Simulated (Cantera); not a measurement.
## Ignition delay

Mixture: 5.81 % C2H4, 19.8 % O2, 74.4 % N2, at 3530 Torr, adiabatic and at constant volume. Ignition delay is the time to a rise of 400 K.

Computed with Cantera and GRI-Mech 3.0 (53 species, 325 reactions). GRI-Mech 3.0 was tuned for natural gas; its chemistry of ethylene as a main component is partial and can be far from experiment. Where the delays flatten at high temperature, the 400 K rule measures the pace of heat release, not the induction time.

```
T0 (K)  delay (ms)
------  ----------
1300        0.0709
1375        0.0229
1450        0.0119
1525       0.00759
1600       0.00535
1675       0.00401
1750       0.00312
1825       0.00251
```

```
Item                                                    Value
--------------------------------------------------  ---------
apparent activation energy between 1675 and 1825 K  79 kJ/mol
```
